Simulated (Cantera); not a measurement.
A perfectly stirred reactor is fed with 6.18 % C2H4, 10.3 % O2, 83.5 % N2, at 9.87 atm; it is adiabatic with a 348 K inlet, and is followed from long to short residence time, starting on the burning branch (τ in s: 0.11, 0.055, 0.027, 0.013, 0.0063, 0.0031, 0.0015, 0.00072, 0.00035, 0.00017, 8.2e-05, 4e-05).

Cantera simulation using GRI-Mech 3.0 (53 species, 325 reactions); the numbers are that mechanism's predictions, not measurements. GRI-Mech 3.0 was tuned for natural gas; its chemistry of ethylene as a main component is partial and can be far from experiment.

One state of this run: T (K) = 1465; x C2H4 = 0.00197; x O2 = 0.00169; x O = 4.60e-8; x CH2 = 3.20e-8; x H2 = 0.0312; x CO = 0.0602; x HCN = 1.34e-7. x: mole fraction; the columns are a selection and need not sum to one.

Task: Which value of τ (s) does it belong to?
(A) 8.2e-5
(B) 0.055
(C) 0.0063
(D) 0.013

Result: B, 0.055
